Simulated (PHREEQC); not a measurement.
Reverse-osmosis reject: speciation

A made-up water analysis in mmol/kgw, 25 °C, pH 8.19:

```tsv
constituent	mmol/kgw
Na	100
K	21.4
Ca	1.73
Mg	4.9
Cl	101
S(6)	15.4
Alkalinity (meq/kgw)	0.0341
Ba	0.02
B	0.0434
Si	0.393
```

Valence states are taken as typed.

The numbers come from PHREEQC with the Pitzer model, pitzer.dat.

Each row changes one thing in this solution. No solid was allowed to form.

```tsv
case	H3SiO4- (mol/kgw)	HCO3- (mol/kgw)	B(OH)4- (mol/kgw)	MgOH+ (mol/kgw)	CO3-2 (mol/kgw)	MgB(OH)4+ (mol/kgw)	SI of SiO2(a) (SiO2)	SI of Gypsum (CaSO4:2H2O)
as made	1.29e-5	1.27e-5	4.97e-6	4.12e-7	2.69e-7	1.69e-7	-0.75	-1.15
Ba from 0.02 to 0.01 mmol/kgw	1.29e-5	1.27e-5	4.97e-6	4.12e-7	2.69e-7	1.69e-7	-0.75	-1.15
pH from 8.19 to 7.69 at the same alkalinity	4.16e-6	2.69e-5	1.71e-6	1.30e-7	1.80e-7	5.83e-8	-0.74	-1.15
```

Some of these states are supersaturated (in Barite, for instance).
